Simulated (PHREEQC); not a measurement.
PHREEQC input (ion-association model, phreeqc.dat):

```
SOLUTION 1
  temp 20
  units mol/kgw
  pH 7 charge
  S(6) 0.00038
  Ca 0.00038
  P 0.089
  Na 0.17864
  Cl 0.00064
END
```

Output (species under 1e-12 mol/kgw left out):

```
Initial solution 1.

-----------------------------Solution composition------------------------------

	Elements           Molality       Moles

	Ca                3.800e-04   3.800e-04
	Cl                6.400e-04   6.400e-04
	Na                1.786e-01   1.786e-01
	P                 8.900e-02   8.900e-02
	S(6)              3.800e-04   3.800e-04

----------------------------Description of solution----------------------------

                                       pH  =   9.005      Charge balance
                                       pe  =   4.000
    Specific Conductance (µS/cm,  20°C)  = 10379
                        Density (g/cm³)  =   1.00999
                               Volume (L)  =   1.00270
                        Activity of water  =   0.996
                 Ionic strength (mol/kgw)  =   2.526e-01
                       Mass of water (kg)  =   1.000e+00
                 Total alkalinity (eq/kg)  =   8.900e-02
                       Temperature (°C)  =  20.00
                  Electrical balance (eq)  =  -3.596e-12
 Percent error, 100*(Cat-|An|)/(Cat+|An|)  =  -0.00
                               Iterations  =  10
                                  Total H  = 1.111015e+02
                                  Total O  = 5.586375e+01

----------------------------Distribution of species----------------------------

                                               Log       Log       Log    mole V
   Species          Molality    Activity  Molality  Activity     Gamma  cm³/mol

   OH-             9.994e-06   6.895e-06    -5.000    -5.161    -0.161     -3.63
   H+              1.251e-09   9.885e-10    -8.903    -9.005    -0.102      0.00
   H2O             5.551e+01   9.956e-01     1.744    -0.002     0.000     18.05
Ca            3.800e-04
   CaPO4-          2.679e-04   1.965e-04    -3.572    -3.707    -0.135     (0)
   CaHPO4          8.525e-05   9.036e-05    -4.069    -4.044     0.025     (0)
   Ca+2            2.668e-05   8.134e-06    -4.574    -5.090    -0.516    -17.24
   CaSO4           1.101e-07   1.167e-07    -6.958    -6.933     0.025      7.30
   CaH2PO4+        9.389e-08   6.888e-08    -7.027    -7.162    -0.135     (0)
   CaOH+           1.838e-09   1.360e-09    -8.736    -8.867    -0.131     (0)
Cl            6.400e-04
   Cl-             6.400e-04   4.481e-04    -3.194    -3.349    -0.155     18.33
Na            1.786e-01
   Na+             1.711e-01   1.264e-01    -0.767    -0.898    -0.131     -1.13
   NaHPO4-         7.487e-03   5.493e-03    -2.126    -2.260    -0.135     50.45
   NaSO4-          7.011e-05   5.144e-05    -4.154    -4.289    -0.135     18.15
P             8.900e-02
   HPO4-2          8.044e-02   2.228e-02    -1.095    -1.652    -0.558      8.55
   NaHPO4-         7.487e-03   5.493e-03    -2.126    -2.260    -0.135     50.45
   H2PO4-          4.975e-04   3.650e-04    -3.303    -3.438    -0.135     34.01
   CaPO4-          2.679e-04   1.965e-04    -3.572    -3.707    -0.135     (0)
   PO4-3           2.197e-04   9.179e-06    -3.658    -5.037    -1.379    -19.22
   CaHPO4          8.525e-05   9.036e-05    -4.069    -4.044     0.025     (0)
   CaH2PO4+        9.389e-08   6.888e-08    -7.027    -7.162    -0.135     (0)
   H3PO4           4.717e-11   4.999e-11   -10.326   -10.301     0.025     47.12
S(6)          3.800e-04
   SO4-2           3.098e-04   8.383e-05    -3.509    -4.077    -0.568     15.50
   NaSO4-          7.011e-05   5.144e-05    -4.154    -4.289    -0.135     18.15
   CaSO4           1.101e-07   1.167e-07    -6.958    -6.933     0.025      7.30
   HSO4-           9.785e-12   7.240e-12   -11.009   -11.140    -0.131     40.31

------------------------------Saturation indices-------------------------------

  Phase               SI** log IAP   log K(293 K,   1 atm)

  Gypsum           -4.59     -9.17   -4.58  CaSO4:2H2O
  H2(g)           -26.05    -29.14   -3.09  H2
  H2O(g)           -1.64     -0.00    1.63  H2O
  Halite           -5.81     -4.25    1.57  NaCl
  Hydroxyapatite    8.58      5.61   -2.97  Ca5(PO4)3OH
  O2(g)           -32.89    -35.75   -2.85  O2

**For a gas, SI = log10(fugacity). Fugacity = pressure * phi / 1 atm.
  For ideal gases, phi = 1.
```

No solid was allowed to form. Saturation is exceeded, for instance for Hydroxyapatite; the values hold only as long as no solid forms. Rows of some solids may be left out of the saturation table. The pe isn't typed and stays at its default of 4, so the indices of metals, sulfur and redox gases mean little. The printed conductance leaves out ions that have no diffusion coefficient in the database.
